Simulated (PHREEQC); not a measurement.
NaOH is added in steps, without added water, to 1 kg of water holding 0.0085 mol/kgw MgCl2, 9.3e-05 mol/kgw CO2 and 0.00068 mol/kgw KCl, at 25 °C. Oxygen alone is held at its pressure in air (log pO2 = -0.68). CO2 from the air is kept out. Nothing may precipitate in this run.

Base run: PHREEQC, ion-association model, wateq4f.dat. Each further column changes one thing. The table gives pH.

```tsv
NaOH added (mol)	base	diluted 2-fold with water	diluted 5-fold with water	MgCl2 from 0.0085 to 0.085 mol/kgw	solids may form
0	5.19	5.36	5.57	5.12	5.19
0.0004938	10.03	10.28	10.48	9.37	9.59
0.0009875	10.43	10.63	10.80	9.75	9.59
0.001975	10.79	10.97	11.13	10.09	9.61
0.002469	10.91	11.08	11.24	10.20	9.61
0.002962	11.00	11.18	11.32	10.29	9.62
0.003456	11.08	11.25	11.40	10.36	9.63
0.004444	11.21	11.38	11.51	10.48	9.64
0.004938	11.27	11.44	11.56	10.53	…
0.005431	11.32	11.49	11.61	10.57	…
0.005925	11.37	11.53	11.65	10.61	9.67
0.006913	11.45	11.61	11.72	10.69	9.69
0.007406	11.49	11.65	11.76	10.72	…
0.0079	11.53	11.68	11.79	10.75	9.71
```

Task: Complete the blanks.

Result: 
- 0.004938, solids may form: 9.65
- 0.005431, solids may form: 9.66
- 0.007406, solids may form: 9.70

In at least one series the solution becomes supersaturated in solids that the run did not let form, among them Brucite.  Solids allowed in the column 'solids may form': Brucite, Nesquehonite, Halite, Nahcolite, Natron.
